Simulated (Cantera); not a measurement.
Standard-state values (1 bar) from the NASA 1993 polynomials, evaluated with Cantera. Values are per mole of reaction as written; species without (g) are pure solids or liquids, kept so even where they would boil at 1 bar. TiN: taken at fixed stoichiometry.

Task: Between 300 and 2225 K, where is each reaction favourable under standard conditions?
- NH3(g) + Ti = 3 H(g) + TiN

Result: 
- NH3(g) + Ti = 3 H(g) + TiN: ΔG° is 317 kJ at 300 K and -53 kJ at 2225 K; it changes sign between 1925 and 2000 K. ΔH° is 388 kJ and ΔS° 198 J/K at 2225 K.
